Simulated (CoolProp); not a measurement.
The fluid at 293.15 K and 6.45 MPa (liquid) is heated at constant pressure to 347.2 K. The same conditions are run with several fluids, on thermodynamics alone (safety and materials aside).

Values from CoolProp's reference Helmholtz-energy equation of state of each fluid (n-dodecane: Lemmon 2004; R152A: Outcalt 1996; hydrogen sulfide: Lemmon 2006; ethylbenzene: Zhou 2012; chloromethane (R40): Thol 2014).

Task: Rank n-dodecane, R152A, hydrogen sulfide, ethylbenzene, chloromethane (R40) by heat (kJ/kg), highest first.

Result: hydrogen sulfide (133), n-dodecane (123), R152A (99.8), ethylbenzene (98.0), chloromethane (R40) (89.1)

```csv
fluid,final density (kg/m³)
n-dodecane,715
R152A,789
hydrogen sulfide,627
ethylbenzene,825
chloromethane (R40),820
```
